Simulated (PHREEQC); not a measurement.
Predominance of Mn at 25 °C: total Mn 0.003 mol/kgw, in an inert sodium salt; pH is set by adding NaOH or an inert acid, and the ionic strength runs from 0.11 to 0.26 mol/kgw over the map. No CO2 enters from the air. The second axis is pe, inside the stability field of water, with full redox equilibrium. Solids allowed: Pyrochroite, Pyrolusite, Manganite, Hausmannite, Bixbyite. Others were left out.  Each point names the form that holds most of the Mn.

All values are PHREEQC results (ion-association model, wateq4f.dat), not measurements.

Task: Which form predominates at each of these points? (1) pH 5, pe 2 (Eh 0.12 V); (2) pH 1, pe 8 (Eh 0.47 V); (3) pH 10, pe 8 (Eh 0.47 V); (4) pH 12, pe 6.5 (Eh 0.38 V); (5) pH 11, pe 0.5 (Eh 0.03 V); (6) pH 12, pe 0.5 (Eh 0.03 V).

Result: (1) Mn+2; (2) Mn+2; (3) Pyrolusite (solid); (4) Pyrolusite (solid); (5) Hausmannite (solid); (6) Hausmannite (solid).

Phases and species missing from the database can't appear, and slow reactions may keep a real system off this map.
